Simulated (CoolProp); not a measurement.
Isopentane at 385.29 K and 0.295 MPa is compressed adiabatically to 0.612 MPa with isentropic efficiency 0.7. Each further row changes one setting.

Values from CoolProp's reference Helmholtz-energy equation of state, Lemmon 2006. It is a short technical equation, of lower accuracy than the large ones.

| case | work (kJ/kg) | final temperature (K) | final density (kg/m³) |
|---|---|---|---|
| as stated | [?] | [?] | 14.4 |
| efficiency 1 | [?] | 403.6 | 14.7 |
| efficiency 0.65 | [?] | 410.9 | 14.3 |

**Question.** Fill in the missing entries.

**Answer.** 
- as stated, work (kJ/kg): 43.7
- as stated, final temperature (K): 409.5
- efficiency 1, work (kJ/kg): 30.6
- efficiency 0.65, work (kJ/kg): 47.0
